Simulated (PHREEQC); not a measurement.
0.83 mol of Quartz (SiO2) reacts with 1 kg of water at 80 °C by the database's rate law, with 0.56 m² per mol, salt factor 1. Oxygen is held at 0.21 atm. CO2 is held at log p = -3.4 (atm). Nothing may precipitate in this run.

Base run: PHREEQC, ion-association model, phreeqc.dat. Each further column changes one thing. The table gives dissolved Si (mol/kgw).

| time (s) | base | surface area ten times larger | temperature from 80 to 95 °C |
|---|---|---|---|
| 62500 | 1.68e-7 | 1.68e-6 | 5.87e-7 |
| 125000 | 3.37e-7 | 3.36e-6 | 1.17e-6 |
| 187500 | 5.05e-7 | 5.03e-6 | 1.76e-6 |
| 312500 | 8.41e-7 | 8.35e-6 | 2.93e-6 |
| 375000 | 1.01e-6 | 1.00e-5 | 3.51e-6 |
| 437500 | 1.18e-6 | 1.17e-5 | 4.10e-6 |
| 562500 | 1.51e-6 | 1.49e-5 | 5.26e-6 |
| 625000 | 1.68e-6 | 1.66e-5 | 5.85e-6 |
| 687500 | 1.85e-6 | 1.82e-5 | 6.43e-6 |
| 750000 | 2.02e-6 | 1.98e-5 | 7.01e-6 |
| 812500 | 2.18e-6 | 2.14e-5 | 7.59e-6 |
| 937500 | 2.52e-6 | 2.46e-5 | 8.75e-6 |
| 1000000 | 2.69e-6 | 2.62e-5 | 9.33e-6 |

Away from 25 °C the constants follow the database's enthalpies or fits; those with neither stay at their 25 °C values.
